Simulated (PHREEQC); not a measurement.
PHREEQC input (ion-association model, phreeqc.dat):

```
SOLUTION 1
  temp 25
  units mmol/kgw
  pH 7 charge
  S(-2) 3.8
  Na 7.6
END
```

Output:

```
Initial solution 1.

-----------------------------Solution composition------------------------------

	Elements           Molality       Moles

	Na                7.600e-03   7.600e-03
	S(-2)             3.800e-03   3.800e-03

----------------------------Description of solution----------------------------

                                       pH  =  11.512      Charge balance
                                       pe  =   4.000
    Specific Conductance (µS/cm,  25°C)  = 1266
                        Density (g/cm³)  =   0.99735
                               Volume (L)  =   1.00302
                        Activity of water  =   1.000
                 Ionic strength (mol/kgw)  =   7.786e-03
                       Mass of water (kg)  =   1.000e+00
                 Total alkalinity (eq/kg)  =   7.600e-03
                       Temperature (°C)  =  25.00
                  Electrical balance (eq)  =  -2.056e-13
 Percent error, 100*(Cat-|An|)/(Cat+|An|)  =  -0.00
                               Iterations  =   8
                                  Total H  = 1.110197e+02
                                  Total O  = 5.550983e+01

----------------------------Distribution of species----------------------------

                                               Log       Log       Log    mole V
   Species          Molality    Activity  Molality  Activity     Gamma  cm³/mol

   OH-             3.615e-03   3.290e-03    -2.442    -2.483    -0.041     -4.05
   H+              3.339e-12   3.076e-12   -11.476   -11.512    -0.036      0.00
   H2O             5.551e+01   9.997e-01     1.744    -0.000     0.000     18.07
H(0)          1.337e-34
   H2              6.685e-35   6.697e-35   -34.175   -34.174     0.001     28.61
Na            7.600e-03
   Na+             7.600e-03   6.938e-03    -2.119    -2.159    -0.040     -1.40
   NaOH            2.278e-15   2.282e-15   -14.642   -14.642     0.001     (0)
O(0)          1.855e-24
   O2              9.273e-25   9.290e-25   -24.033   -24.032     0.001     30.40
S(-2)         3.800e-03
   HS-             3.614e-03   3.290e-03    -2.442    -2.483    -0.041     20.66
   S-2             1.855e-04   1.292e-04    -3.732    -3.889    -0.157     (0)
   H2S             8.831e-08   8.847e-08    -7.054    -7.053     0.001     37.16

------------------------------Saturation indices-------------------------------

  Phase               SI** log IAP   log K(298 K,   1 atm)

  H2(g)           -31.07    -34.17   -3.10  H2
  H2O(g)           -1.50     -0.00    1.50  H2O
  H2S(g)           -6.00    -13.99   -7.99  H2S
  O2(g)           -21.14    -24.03   -2.89  O2
  Sulfur           19.09     23.97    4.88  S

**For a gas, SI = log10(fugacity). Fugacity = pressure * phi / 1 atm.
  For ideal gases, phi = 1.
```

No solid was allowed to form. Rows of some solids may be left out of the saturation table. The pe isn't typed and stays at its default of 4, so the indices of metals, sulfur and redox gases mean little.
